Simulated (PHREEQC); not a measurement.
0.01 mol of Pyrite (FeS2) reacts with 1 kg of water at 25 °C by the database's rate law, with log area 2 (m² per mol), exponents 0.67, 0.5 (O2) and -0.11 (H+). O2 is buffered at 0.21 atm. No CO2 enters from the air. Nothing may precipitate in this run.

Computed with PHREEQC (ion-association model, phreeqc.dat).

```json
[
 {"time (s)": "56250", "pH": "4.27", "dissolved Fe (mol/kgw)": "1.92e-5", "dissolved S (mol/kgw)": "3.85e-5"},
 {"time (s)": "112500", "pH": "4.01", "dissolved Fe (mol/kgw)": "3.61e-5", "dissolved S (mol/kgw)": "7.22e-5"},
 {"time (s)": "168800", "pH": "3.87", "dissolved Fe (mol/kgw)": "5.21e-5", "dissolved S (mol/kgw)": "0.000104"},
 {"time (s)": "225000", "pH": "3.77", "dissolved Fe (mol/kgw)": "6.76e-5", "dissolved S (mol/kgw)": "0.000135"},
 {"time (s)": "281200", "pH": "?", "dissolved Fe (mol/kgw)": "8.28e-5", "dissolved S (mol/kgw)": "0.000166"},
 {"time (s)": "337500", "pH": "?", "dissolved Fe (mol/kgw)": "9.77e-5", "dissolved S (mol/kgw)": "0.000195"},
 {"time (s)": "393800", "pH": "?", "dissolved Fe (mol/kgw)": "0.000112", "dissolved S (mol/kgw)": "0.000225"},
 {"time (s)": "506200", "pH": "3.50", "dissolved Fe (mol/kgw)": "0.000141", "dissolved S (mol/kgw)": "0.000282"},
 {"time (s)": "562500", "pH": "3.47", "dissolved Fe (mol/kgw)": "0.000155", "dissolved S (mol/kgw)": "0.000311"},
 {"time (s)": "618800", "pH": "3.44", "dissolved Fe (mol/kgw)": "0.000169", "dissolved S (mol/kgw)": "0.000339"},
 {"time (s)": "675000", "pH": "3.41", "dissolved Fe (mol/kgw)": "0.000183", "dissolved S (mol/kgw)": "0.000366"},
 {"time (s)": "731200", "pH": "?", "dissolved Fe (mol/kgw)": "0.000197", "dissolved S (mol/kgw)": "0.000394"},
 {"time (s)": "787500", "pH": "3.37", "dissolved Fe (mol/kgw)": "0.000211", "dissolved S (mol/kgw)": "0.000422"},
 {"time (s)": "843800", "pH": "?", "dissolved Fe (mol/kgw)": "0.000224", "dissolved S (mol/kgw)": "0.000449"},
 {"time (s)": "900000", "pH": "3.33", "dissolved Fe (mol/kgw)": "0.000238", "dissolved S (mol/kgw)": "0.000476"}
]
```

Task: What belongs in the gaps?

Result: 
- 281200, pH: 3.69
- 337500, pH: 3.63
- 393800, pH: 3.58
- 731200, pH: 3.39
- 843800, pH: 3.34

Along this series the solution becomes supersaturated in solids that the run did not let form, among them Hematite.
